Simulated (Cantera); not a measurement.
A perfectly stirred reactor is fed with C2H4 : O2 : N2 = 1 : 3.41 : 12.8 (molar parts), at 7500 Torr; it is adiabatic with a 575 K inlet, and is followed from long to short residence time, starting on the burning branch (τ in s: 0.067, 0.029, 0.012, 0.0051, 0.0022, 0.00092, 0.00039, 0.00017, 7e-05).

Cantera simulation using GRI-Mech 3.0 (53 species, 325 reactions); the numbers are that mechanism's predictions, not measurements. GRI-Mech 3.0 was tuned for natural gas; its chemistry of ethylene as a main component is partial and can be far from experiment.

x: mole fraction; the columns are a selection and need not sum to one.

| τ (s) | T (K) | x C2H4 | x O2 | x N2O | x CH4 | x HCO | x OH |
|---|---|---|---|---|---|---|---|
| 0.067 | 2470 | 1.78e-7 | 0.0233 | 1.22e-6 | 7.55e-9 | 4.74e-9 | 0.00455 |
| 0.029 | 2471 | 4.05e-7 | 0.0237 | 1.24e-6 | 1.71e-8 | 7.61e-9 | 0.00460 |
| 0.012 | 2472 | 9.57e-7 | 0.0243 | 1.29e-6 | 4.00e-8 | 1.49e-8 | 0.00469 |
| 0.0051 | 2470 | 2.17e-6 | 0.0251 | 1.33e-6 | 8.87e-8 | 3.20e-8 | 0.00483 |
| 0.0022 | 2465 | 4.77e-6 | 0.0260 | 1.37e-6 | 1.87e-7 | 7.21e-8 | 0.00505 |
| 0.00092 | 2451 | … | 0.0273 | 1.42e-6 | … | … | 0.00543 |
| 0.00039 | 2423 | 2.11e-5 | 0.0290 | 1.47e-6 | 7.09e-7 | 4.13e-7 | 0.00605 |
| 0.00017 | 2379 | … | 0.0313 | 1.50e-6 | … | … | … |
| 7.0e-5 | 2314 | 7.76e-5 | 0.0346 | 1.44e-6 | 2.42e-6 | 2.47e-6 | 0.00774 |

Q: What belongs in the gaps?

A: 
- 0.00092, x C2H4: 1.04e-5
- 0.00092, x CH4: 3.82e-7
- 0.00092, x HCO: 1.72e-7
- 0.00017, x C2H4: 4.00e-5
- 0.00017, x CH4: 1.25e-6
- 0.00017, x HCO: 9.77e-7
- 0.00017, x OH: 0.00685
